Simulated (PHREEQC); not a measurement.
Predominance of Al at 25 °C: total Al 4e-05 mol/kgw, C(4) 0.0066, in an inert sodium salt; pH is set by adding NaOH or an inert acid, and the ionic strength runs from 0.12 to 0.28 mol/kgw over the map. No CO2 enters from the air. The second axis is log10 of total F in mol/kgw; Al is present as Al, under 0.21 atm of O2. The run lets Gibbsite precipitate or redissolve, and no other solid.  Each point names the form that holds most of the Al.

Equilibrium calculation in PHREEQC: ion-association model, wateq4f.dat.

```
log total F | pH from 4 to 13 in steps of 0.75
  -2.6 | c  c  c  c  c  a  a  a  b  b  b  b  b
 -3.02 | c  c  c  c  a  a  a  a  b  b  b  b  b
 -3.43 | c  c  c  a  a  a  a  a  b  b  b  b  b
 -3.85 | e  e  e  a  a  a  a  a  b  b  b  b  b
 -4.27 | f  f  a  a  a  a  a  a  b  b  b  b  b
 -4.68 | d  a  a  a  a  a  a  a  b  b  b  b  b
  -5.1 | d  a  a  a  a  a  a  a  b  b  b  b  b
 -5.52 | d  a  a  a  a  a  a  a  b  b  b  b  b
 -5.93 | d  a  a  a  a  a  a  a  b  b  b  b  b
 -6.35 | d  a  a  a  a  a  a  a  b  b  b  b  b
 -6.77 | d  a  a  a  a  a  a  a  b  b  b  b  b
 -7.18 | d  a  a  a  a  a  a  a  b  b  b  b  b
  -7.6 | d  a  a  a  a  a  a  a  b  b  b  b  b
```

Key: a = Gibbsite (solid), b = Al(OH)4-, c = AlF3 (aq), d = Al+3, e = AlF2+, f = AlF+2.

Phases and species missing from the database can't appear, and slow reactions may keep a real system off this map. Fluoro complexes past AlF4- and FeF3 are missing from the database.
